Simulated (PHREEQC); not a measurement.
Part of a PHREEQC output (ion-association model, wateq4f.dat) (species under 1e-09 mol/kgw left out):

```
Initial solution 1.

-----------------------------Solution composition------------------------------

	Elements           Molality       Moles

	F                 2.020e-02   2.020e-02
	N(-3)             3.000e-03   3.000e-03
	Na                7.500e-04   7.500e-04
	Si                1.000e-04   1.000e-04

----------------------------Description of solution----------------------------

                                       pH  =   2.745      Charge balance
                                       pe  =   4.000
                        Activity of water  =   1.000
                 Ionic strength (mol/kgw)  =   5.784e-03
                       Mass of water (kg)  =   1.000e+00
                 Total alkalinity (eq/kg)  =  -1.645e-02
                       Temperature (°C)  =  25.00
                  Electrical balance (eq)  =  -7.318e-19
 Percent error, 100*(Cat-|An|)/(Cat+|An|)  =  -0.00
                               Iterations  =  11
                                  Total H  = 1.110405e+02
                                  Total O  = 5.550622e+01

----------------------------Distribution of species----------------------------

                                               Log       Log       Log    mole V
   Species          Molality    Activity  Molality  Activity     Gamma  cm³/mol

   H+              1.936e-03   1.800e-03    -2.713    -2.745    -0.032      0.00
   H2O             5.551e+01   9.996e-01     1.744    -0.000     0.000     18.07
F             2.020e-02
   HF              1.297e-02   1.299e-02    -1.887    -1.886     0.001     (0)
   F-              5.224e-03   4.812e-03    -2.282    -2.318    -0.036     (0)
   H2F2            4.393e-04   4.399e-04    -3.357    -3.357     0.001     (0)
   HF2-            2.604e-04   2.399e-04    -3.584    -3.620    -0.036     (0)
   SiF6-2          1.000e-04   7.279e-05    -4.000    -4.138    -0.138     (0)
   NaF             1.909e-06   1.912e-06    -5.719    -5.719     0.001     (0)
N(-3)         3.000e-03
   NH4+            3.000e-03   2.767e-03    -2.523    -2.558    -0.035     (0)
Na            7.500e-04
   Na+             7.481e-04   6.904e-04    -3.126    -3.161    -0.035     (0)
   NaF             1.909e-06   1.912e-06    -5.719    -5.719     0.001     (0)
Si            1.000e-04
   SiF6-2          1.000e-04   7.279e-05    -4.000    -4.138    -0.138     (0)

------------------------------Saturation indices-------------------------------

  Phase               SI** log IAP   log K(298 K,   1 atm)

  Chalcedony       -5.88     -9.43   -3.55  SiO2
  Cristobalite     -5.85     -9.43   -3.59  SiO2
  H2(g)           -13.49    -16.64   -3.15  H2
  H2O(g)           -1.51     -0.00    1.51  H2O
  NH3(g)          -10.83     -9.06    1.77  NH3
  O2(g)           -56.21    -59.10   -2.89  O2
  Quartz           -5.45     -9.43   -3.98  SiO2
  Silicagel        -6.42     -9.43   -3.02  SiO2
  SiO2(a)          -6.72     -9.43   -2.71  SiO2

**For a gas, SI = log10(fugacity). Fugacity = pressure * phi / 1 atm.
  For ideal gases, phi = 1.
```

What share of the F does its main species hold, and what mean charge does dissolved F carry?

HF holds 64 % of the F; over all its species the charge per F is -0.28.

Precipitation was switched off in this run. Species that the database lacks are ignored. SiF6-2 is the database's only silicon fluoride. Rows of some solids may be left out of the saturation table. The pe isn't typed and stays at its default of 4, so the indices of metals, sulfur and redox gases mean little.
